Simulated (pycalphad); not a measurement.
**Solubility of Si in hcp Ti**

All values are pycalphad results on the COST 507 light-alloy database (1999) (1 atm), not direct measurements. The database dates from 1999; later assessments differ in places, in temperatures and in the compounds included. Kinetics are ignored, which matters at the lower temperatures.

Each column gives the Si content (wt.%) of the matrix in two-phase equilibrium with that one phase alone, all others suspended, so the columns of phases that are not stable there are metastable solubilities; "dissolved" means that the alloy named is a single phase.

| T (°C) | against SITI3 | against SI3TI5 | against SI4TI5 | stable phases of Ti-9.383Si (wt.%) |
|---|---|---|---|---|
| 227 | 0.13 | 0.44 | 7.7 | hcp + SITI3 |
| 307 | 0.16 | 0.43 | 7.5 | hcp + SITI3 |
| 377 | 0.18 | 0.42 | 7.3 | hcp + SITI3 |
| 457 | 0.21 | 0.41 | 7.1 | hcp + SITI3 |
| 537 | 0.23 | 0.41 | 6.8 | hcp + SITI3 |
| 607 | 0.24 | 0.40 | 6.6 | hcp + SITI3 |
| 687 | 0.26 | 0.40 | 6.4 | hcp + SITI3 |
| 767 | 0.27 | 0.39 | 6.1 | hcp + SITI3 |
| 837 | 0.28 | 0.39 | 5.9 | hcp + SITI3 |

Problem. Fit ln x(Si) against 1/T for the solubility against SITI3 (mole fractions, points under 5 at.%).

Solution. The slope gives Q ≈ 5.6 kJ per mole of dissolved Si, with a prefactor of about 0.0088; the line misses the points by up to 0.039 %.

Database names, with the compositions (at.%) that they take in these runs: SITI3: Ti 75 Si 25; SI3TI5: Ti 63 Si 36; SI4TI5: Ti 56 Si 44.
